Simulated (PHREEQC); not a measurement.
PHREEQC input (ion-association model, phreeqc.dat):

```
SOLUTION_MASTER_SPECIES
  Tma  Tma+  0  Tma  74.145  # tetramethylammonium, taken as a free cation
SOLUTION_SPECIES
  Tma+ = Tma+
    -log_k 0
    -gamma 4.0 0
SOLUTION 1
  temp 25
  units mmol/kgw
  pH 7 charge
  Tma 2.8
  C(4) 16.0038
  K 32
END
```

Output (species under 1e-12 mol/kgw left out):

```
Initial solution 1.

-----------------------------Solution composition------------------------------

	Elements           Molality       Moles

	C(4)              1.600e-02   1.600e-02
	K                 3.200e-02   3.200e-02
	Tma               2.800e-03   2.800e-03

----------------------------Description of solution----------------------------

                                       pH  =  11.444      Charge balance
                                       pe  =   4.000
    Specific Conductance (µS/cm,  25°C)  = 4338
                        Density (g/cm³)  =   0.99929
                               Volume (L)  =   1.00319
                        Activity of water  =   0.999
                 Ionic strength (mol/kgw)  =   5.013e-02
                       Mass of water (kg)  =   1.000e+00
                 Total alkalinity (eq/kg)  =   3.480e-02
                       Total CO2 (mol/kg)  =   1.600e-02
                       Temperature (°C)  =  25.00
                  Electrical balance (eq)  =  -2.968e-11
 Percent error, 100*(Cat-|An|)/(Cat+|An|)  =  -0.00
                               Iterations  =   8
                                  Total H  = 1.110166e+02
                                  Total O  = 5.555769e+01

----------------------------Distribution of species----------------------------

                                               Log       Log       Log    mole V
   Species          Molality    Activity  Molality  Activity     Gamma  cm³/mol

   OH-             3.462e-03   2.809e-03    -2.461    -2.552    -0.091     -3.87
   H+              4.218e-12   3.601e-12   -11.375   -11.444    -0.069      0.00
   H2O             5.551e+01   9.991e-01     1.744    -0.000     0.000     18.07
C(4)          1.600e-02
   CO3-2           1.533e-02   7.223e-03    -1.814    -2.141    -0.327     -4.52
   HCO3-           6.694e-04   5.546e-04    -3.174    -3.256    -0.082     24.98
   CO2             4.442e-09   4.493e-09    -8.352    -8.347     0.005     34.43
K             3.200e-02
   K+              3.200e-02   2.601e-02    -1.495    -1.585    -0.090      9.17
Tma           2.800e-03
   Tma+            2.800e-03   2.285e-03    -2.553    -2.641    -0.088     (0)

------------------------------Saturation indices-------------------------------

  Phase               SI** log IAP   log K(298 K,   1 atm)

  CO2(g)           -6.88     -8.35   -1.47  CO2
  H2(g)           -30.94    -34.04   -3.10  H2
  H2O(g)           -1.50     -0.00    1.50  H2O
  O2(g)           -21.41    -24.31   -2.89  O2

**For a gas, SI = log10(fugacity). Fugacity = pressure * phi / 1 atm.
  For ideal gases, phi = 1.
```

Precipitation was switched off in this run. (CH3)4N+ isn't in the database: it is added as a free cation with an ion size of 4 Å. Rows of some solids may be left out of the saturation table. The pe isn't typed and stays at its default of 4, so the indices of metals, sulfur and redox gases mean little. The printed conductance leaves out ions that have no diffusion coefficient in the database.
